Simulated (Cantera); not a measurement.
A closed system holds: 1 mol C2F6, 0.53 mol HCl, 15 mol H2, held at 1.50 mbar.

Method: chemical equilibrium by Gibbs-energy minimisation in Cantera with the NASA 1993 tables (ideal gas, pure condensed phases). Candidate condensed phases: C, C6H6, C7H8, C8H18; 118 gas species. The feed counts by its element totals alone. Kinetics and transport are ignored. All values below are at 2200 °C.

Base state: H2 0.361, H 0.346, HF 0.266, HCl 0.0140, Cl 0.00951, C2H2 (acetylene) 0.00348, F 0.000495, C2H 0.000226 (mole fractions); condensed: C(graphite).

**Question.** What changes in the equilibrium state with this change: C2F6 replaced by CHF3?

**Answer.** 
```
species             before     after
----------------  --------  --------
H2                   0.361     0.448
H                    0.346     0.385
HF                   0.266     0.137
HCl                 0.0140    0.0151
CF                 1.49e-5   6.89e-6
F                 0.000495  0.000229
C(graphite), mol      1.81     0.781
```
